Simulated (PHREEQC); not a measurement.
Predominance of Mn at 25 °C: total Mn 0.002 mol/kgw, in an inert sodium salt; pH is set by adding NaOH or an inert acid, and the ionic strength runs from 0.11 to 0.25 mol/kgw over the map. No CO2 enters from the air. The second axis is pe, inside the stability field of water, with full redox equilibrium. Only these solids could form: Pyrochroite, Pyrolusite, Manganite, Hausmannite, Bixbyite.  Each point names the form that holds most of the Mn.

Model: ion-association model, wateq4f.dat, run in PHREEQC.

Task: At pe = -8.5, how does the predominant form change with pH (grid from 9 to 13, step 1)?

Result: Mn+2 at pH 9; Pyrochroite (solid) at pH 10 to 13.

Task: At pe = 2, how does the predominant form change with pH (grid from 1 to 13, step 1)?

Result: Mn+2 at pH 1 to 8; Hausmannite (solid) at pH 9 to 12; Bixbyite (solid) at pH 13.

Phases and species missing from the database can't appear, and slow reactions may keep a real system off this map.
